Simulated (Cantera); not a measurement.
Standard-state values (1 bar) from the NASA 1993 polynomials, evaluated with Cantera. Values are per mole of reaction as written; species without (g) are pure solids or liquids, kept so even where they would boil at 1 bar.

Problem. Between 300 and 823 K, where is each reaction favourable under standard conditions?
- 2 FeCl3 + H2(g) → 2 HCl(g) + 2 FeCl2

Solution. 
- 2 FeCl3 + H2(g) → 2 HCl(g) + 2 FeCl2: ΔG° is -128 kJ at 300 K and -182 kJ at 823 K; it stays negative (K > 1). ΔH° is -182 kJ and ΔS° 1 J/K at 823 K.
